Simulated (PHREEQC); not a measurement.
Part of a PHREEQC output (ion-association model, wateq4f.dat) (species under 1e-09 mol/kgw left out):

```
Initial solution 1.

-----------------------------Solution composition------------------------------

	Elements           Molality       Moles

	Br                1.100e-03   1.100e-03
	Cl                2.310e-01   2.310e-01
	Fe(3)             7.700e-02   7.700e-02

----------------------------Description of solution----------------------------

                                       pH  =   1.879      Charge balance
                                       pe  =   4.000
                        Activity of water  =   0.995
                 Ionic strength (mol/kgw)  =   3.205e-01
                       Mass of water (kg)  =   1.000e+00
                 Total alkalinity (eq/kg)  =  -1.551e-01
                       Temperature (°C)  =  25.00
                  Electrical balance (eq)  =  -4.195e-10
 Percent error, 100*(Cat-|An|)/(Cat+|An|)  =  -0.00
                               Iterations  =  13
                                  Total H  = 1.110452e+02
                                  Total O  = 5.552207e+01

----------------------------Distribution of species----------------------------

                                               Log       Log       Log    mole V
   Species          Molality    Activity  Molality  Activity     Gamma  cm³/mol

   H+              1.696e-02   1.322e-02    -1.771    -1.879    -0.108      0.00
   H2O             5.551e+01   9.954e-01     1.744    -0.002     0.000     18.07
Br            1.100e-03
   Br-             1.100e-03   8.055e-04    -2.959    -3.094    -0.135     (0)
Cl            2.310e-01
   Cl-             1.841e-01   1.244e-01    -0.735    -0.905    -0.170     (0)
   FeCl+2          3.383e-02   8.528e-03    -1.471    -2.069    -0.598     (0)
   FeCl2+          6.472e-03   4.739e-03    -2.189    -2.324    -0.135     (0)
   FeCl3           5.477e-05   5.896e-05    -4.261    -4.229     0.032     (0)
Fe(3)         7.700e-02
   FeCl+2          3.383e-02   8.528e-03    -1.471    -2.069    -0.598     (0)
   Fe+3            2.128e-02   2.270e-03    -1.672    -2.644    -0.972     (0)
   FeCl2+          6.472e-03   4.739e-03    -2.189    -2.324    -0.135     (0)
   Fe2(OH)2+4      4.792e-03   3.276e-05    -2.319    -4.485    -2.165     (0)
   FeOH+2          4.376e-03   1.103e-03    -2.359    -2.957    -0.598     (0)
   Fe3(OH)4+5      4.547e-04   1.882e-07    -3.342    -6.725    -3.383     (0)
   FeCl3           5.477e-05   5.896e-05    -4.261    -4.229     0.032     (0)
   Fe(OH)2+        3.831e-05   2.750e-05    -4.417    -4.561    -0.144     (0)

------------------------------Saturation indices-------------------------------

  Phase               SI** log IAP   log K(298 K,   1 atm)

  Fe(OH)2.7Cl.3     5.19      2.15   -3.04  Fe(OH)2.7Cl0.3
  Fe(OH)3(a)       -1.91      2.99    4.89  Fe(OH)3
  Goethite          3.99      2.99   -1.00  FeOOH
  H2(g)           -11.76    -14.91   -3.15  H2
  H2O(g)           -1.51     -0.00    1.51  H2O
  Hematite          9.99      5.98   -4.01  Fe2O3
  Maghemite        -0.41      5.98    6.39  Fe2O3
  O2(g)           -59.68    -62.57   -2.89  O2

**For a gas, SI = log10(fugacity). Fugacity = pressure * phi / 1 atm.
  For ideal gases, phi = 1.
```

Problem. What share of the Cl does its main species hold, and what mean charge does dissolved Cl carry?

Solution. Cl- holds 80 % of the Cl; over all its species the charge per Cl is -0.48.

This is a speciation only: nothing precipitates in the calculation. The solution is supersaturated, for example in Hematite (slow to form), Goethite (slow to form), so a real one may precipitate; this is no full list. Species that the database lacks are ignored. Rows of some solids may be left out of the saturation table. The pe isn't typed and stays at its default of 4, so the indices of metals, sulfur and redox gases mean little.
